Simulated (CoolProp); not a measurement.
The fluid at 298.15 K and 16 MPa is throttled through a valve to 3.49 MPa with no heat exchange. The same conditions are run with several fluids, on thermodynamics alone (safety and materials aside).

Computed with CoolProp (reference Helmholtz-energy equation of state of each fluid (propylene glycol: Eisenbach 2021; R365MFC: Lemmon 2016; CHF3 (R23): Penoncello 2003; isopentane: Lemmon 2006; carbonyl sulfide: Lemmon 2006)).

### Question
Rank propylene glycol, R365MFC, CHF3 (R23), isopentane, carbonyl sulfide by temperature change (K), highest first.

### Answer
isopentane (+5.0), R365MFC (+3.9), propylene glycol (+3.8), carbonyl sulfide (+2.3), CHF3 (R23) (-12.1)

| fluid | final phase | final density (kg/m³) |
|---|---|---|
| propylene glycol | liquid | 1030 |
| R365MFC | liquid | 1260 |
| CHF3 (R23) | two-phase, vapour fraction 0.050 | 770 |
| isopentane | liquid | 615 |
| carbonyl sulfide | liquid | 993 |
